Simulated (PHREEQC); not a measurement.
**Cooling-tower water (model solution)**

Synthetic water in mg/L, 25 °C, pH 7.32, pe 10.3: Na 1.47; K 518; Ca 187; Mg 27.9; Cl 366; S(6) as SO4 295; Alkalinity as HCO3 546; B 4.71; O(0) (dissolved oxygen) 0.48; Ba 5.5; Br 42.5; Pb 90.8; Li 1.83.

Valence states are taken as typed.

The numbers come from PHREEQC with the ion-association model, phreeqc.dat.

- ionic strength: 0.0309 mol/kgw
- specific conductance: 2690 µS/cm
- charge-balance error: 0.5 %

```json
[
 {"species": "K+", "molality": "0.0132", "activity": "0.0111", "log γ": "-0.074"},
 {"species": "Cl-", "molality": "0.0103", "activity": "0.00873", "log γ": "-0.074"},
 {"species": "HCO3-", "molality": "0.00777", "activity": "0.00664", "log γ": "-0.068"},
 {"species": "Ca+2", "molality": "0.00398", "activity": "0.00212", "log γ": "-0.273"},
 {"species": "SO4-2", "molality": "0.00234", "activity": "0.00123", "log γ": "-0.280"},
 {"species": "Mg+2", "molality": "0.000952", "activity": "0.000516", "log γ": "-0.266"},
 {"species": "CO2", "molality": "0.000709", "activity": "0.000715", "log γ": "0.003"}
]
```

No solid was allowed to form. The solution is supersaturated, for example in Cerussite, Barite, so a real one may precipitate; this is no full list.
